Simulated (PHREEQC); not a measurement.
0.65 mol of Quartz (SiO2) reacts with 1 kg of water at 60 °C by the database's rate law, with 6.7 m² per mol, salt factor 1. O2 is buffered at 0.21 atm. No CO2 enters from the air. No other solid was allowed to form.

Equilibrium calculation in PHREEQC: ion-association model, phreeqc.dat.

Q: Predict dissolved Si (mol/kgw), SI of Quartz at time (s) = 158000, 251000, 398000, 3.98e7.

A: 
```
time (s)  dissolved Si (mol/kgw)  SI of Quartz
--------  ----------------------  ------------
158000                   6.33e-7         -2.68
251000                   1.00e-6         -2.48
398000                   1.59e-6         -2.28
3.98e7                  0.000124         -0.39
```

Away from 25 °C the constants follow the database's enthalpies or fits; those with neither stay at their 25 °C values.
